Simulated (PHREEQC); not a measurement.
Part of a PHREEQC output (ion-association model, wateq4f.dat) (species under 1e-09 mol/kgw left out):

```
Initial solution 1.

-----------------------------Solution composition------------------------------

	Elements           Molality       Moles

	F                 2.204e-02   2.204e-02
	Tma               4.200e-05   4.200e-05

----------------------------Description of solution----------------------------

                                       pH  =   2.464      Charge balance
                                       pe  =   4.000
                        Activity of water  =   1.000
                 Ionic strength (mol/kgw)  =   3.689e-03
                       Mass of water (kg)  =   1.000e+00
                 Total alkalinity (eq/kg)  =  -2.200e-02
                       Temperature (°C)  =  25.00
                  Electrical balance (eq)  =  -7.559e-12
 Percent error, 100*(Cat-|An|)/(Cat+|An|)  =  -0.00
                               Iterations  =   7
                                  Total H  = 1.110344e+02
                                  Total O  = 5.550622e+01

----------------------------Distribution of species----------------------------

                                               Log       Log       Log    mole V
   Species          Molality    Activity  Molality  Activity     Gamma  cm³/mol

   H+              3.647e-03   3.433e-03    -2.438    -2.464    -0.026      0.00
   H2O             5.551e+01   9.996e-01     1.744    -0.000     0.000     18.07
F             2.204e-02
   HF              1.668e-02   1.669e-02    -1.778    -1.777     0.000     (0)
   F-              3.466e-03   3.243e-03    -2.460    -2.489    -0.029     (0)
   H2F2            7.257e-04   7.263e-04    -3.139    -3.139     0.000     (0)
   HF2-            2.220e-04   2.077e-04    -3.654    -3.683    -0.029     (0)
Tma           4.200e-05
   Tma+            4.200e-05   3.932e-05    -4.377    -4.405    -0.029     (0)

------------------------------Saturation indices-------------------------------

  Phase               SI** log IAP   log K(298 K,   1 atm)

  H2(g)           -12.93    -16.08   -3.15  H2
  H2O(g)           -1.51     -0.00    1.51  H2O
  O2(g)           -57.33    -60.22   -2.89  O2

**For a gas, SI = log10(fugacity). Fugacity = pressure * phi / 1 atm.
  For ideal gases, phi = 1.
```

Question: What share of the F does its main species hold, and what mean charge does dissolved F carry?

Answer: HF holds 76 % of the F; over all its species the charge per F is -0.17.

No solid was allowed to form. Complexes and solids missing from the database can't appear. (CH3)4N+ isn't in the database: it is added as a free cation with an ion size of 4 Å. wateq4f.dat counts part of the HF as a dimer, H2F2, which phreeqc.dat doesn't know; its constant is uncertain. Rows of some solids may be left out of the saturation table. The pe isn't typed and stays at its default of 4, so the indices of metals, sulfur and redox gases mean little.
